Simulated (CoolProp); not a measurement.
R1234yf at 298.15 K and 1.33 MPa flows at 2.8 m/s in a round tube of 2 mm bore and 45 µm roughness, fully developed (64/Re and Nu = 3.66 if laminar; Colebrook and Gnielinski if turbulent). Each further row changes one setting.

Model: reference Helmholtz-energy equation of state, Lemmon 2022, in CoolProp.

```tsv
case	Reynolds number	Darcy friction factor	pressure drop (Pa/m)	heat-transfer coefficient (W/(m² K))	mass flow (kg/h)
as stated	41600	0.0518	111000	?	?
velocity 5.6 m/s	83100	?	441000	24600	?
diameter 4 mm	83100	?	43100	?	?
```

**Question.** Fill in the missing entries.

**Answer.** 
- as stated, heat-transfer coefficient (W/(m² K)): 12200
- as stated, mass flow (kg/h): 34.7
- velocity 5.6 m/s, Darcy friction factor: 0.0513
- velocity 5.6 m/s, mass flow (kg/h): 69.4
- diameter 4 mm, Darcy friction factor: 0.0401
- diameter 4 mm, heat-transfer coefficient (W/(m² K)): 10300
- diameter 4 mm, mass flow (kg/h): 139

Viscosity comes from a separate model (Bell 2016), an estimate that may be off by 10 % or more. Thermal conductivity comes from a separate model (Perkins 2011).
